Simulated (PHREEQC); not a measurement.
PHREEQC input (Pitzer model, pitzer.dat):

```
SOLUTION 1
  temp 25
  units mol/kgw
  pH 7 charge
  Cl 3.45
  Na 3.2
  K 0.14
  Li 0.11
END
```

Output (species under 1e-10 mol/kgw left out):

```
Initial solution 1.

-----------------------------Solution composition------------------------------

	Elements           Molality       Moles

	Cl                3.450e+00   3.450e+00
	K                 1.400e-01   1.400e-01
	Li                1.100e-01   1.100e-01
	Na                3.200e+00   3.200e+00

----------------------------Description of solution----------------------------

                                       pH  =   6.644      Charge balance
                                       pe  =   4.000
    Specific Conductance (µS/cm,  25°C)  = 189975
                        Density (g/cm³)  =   1.11903
                               Volume (L)  =   1.07425
                        Activity of water  =   0.875
                 Ionic strength (mol/kgw)  =   3.450e+00
                       Mass of water (kg)  =   1.000e+00
                 Total alkalinity (eq/kg)  =   1.666e-16
                       Temperature (°C)  =  25.00
                  Electrical balance (eq)  =  -2.074e-13
 Percent error, 100*(Cat-|An|)/(Cat+|An|)  =  -0.00
                               Iterations  =   6
                         Gamma iterations  =   4
                      Osmotic coefficient  =   1.07731
                         Density of water  =   0.99704
                                  Total H  = 1.110124e+02
                                  Total O  = 5.550622e+01

----------------------------Distribution of species----------------------------

                                                    MacInnes  MacInnes
                                MacInnes       Log       Log       Log    mole V
   Species          Molality    Activity  Molality  Activity     Gamma  cm³/mol

   OH-             9.554e-08   3.904e-08    -7.020    -7.408    -0.389      1.37
   H+              9.554e-08   2.267e-07    -7.020    -6.644     0.375      0.00
   H2O             5.551e+01   8.747e-01     1.744    -0.058     0.000     18.07
Cl            3.450e+00
   Cl-             3.450e+00   1.974e+00     0.538     0.295    -0.242     19.65
K             1.400e-01
   K+              1.400e-01   9.459e-02    -0.854    -1.024    -0.170     11.00
Li            1.100e-01
   Li+             1.100e-01   1.874e-01    -0.959    -0.727     0.231     -0.03
Na            3.200e+00
   Na+             3.200e+00   3.091e+00     0.505     0.490    -0.015      0.61

------------------------------Saturation indices-------------------------------

  Phase               SI** log IAP   log K(298 K,   1 atm)

  H2O(g)           -1.56     -0.06    1.50  H2O
  Halite           -0.80      0.79    1.58  NaCl
  Sylvite          -1.63     -0.73    0.90  KCl

**For a gas, SI = log10(fugacity). Fugacity = pressure * phi / 1 atm.
  For ideal gases, phi = 1.
```

This is a speciation only: nothing precipitates in the calculation. Rows of some solids may be left out of the saturation table. The pe isn't typed and stays at its default of 4, so the indices of metals, sulfur and redox gases mean little.
